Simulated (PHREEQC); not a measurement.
Predominance of As at 40 °C: total As 3e-05 mol/kgw, F 0.00024, in an inert sodium salt; pH is set by adding NaOH or an inert acid, and the ionic strength runs from 0.10 to 0.56 mol/kgw over the map. No CO2 enters from the air. The second axis is pe, inside the stability field of water, with full redox equilibrium. Solids allowed: Arsenolite, As_native. Others were left out.  Each point names the form that holds most of the As.

Model: ion-association model, wateq4f.dat, run in PHREEQC.

Q: Which form predominates at each of these points? (1) pH 2, pe 5 (Eh 0.31 V); (2) pH 13, pe -5 (Eh -0.31 V); (3) pH 4, pe 12 (Eh 0.75 V); (4) pH 1, pe 0 (Eh 0.00 V); (5) pH 8, pe 8 (Eh 0.50 V).

A: (1) H3AsO3 (aq); (2) AsO4-3; (3) H2AsO4-; (4) As_native (solid); (5) HAsO4-2.

Phases and species missing from the database can't appear, and slow reactions may keep a real system off this map. At this temperature some constants are extrapolated from 25 °C, and those without enthalpy data are left unchanged.
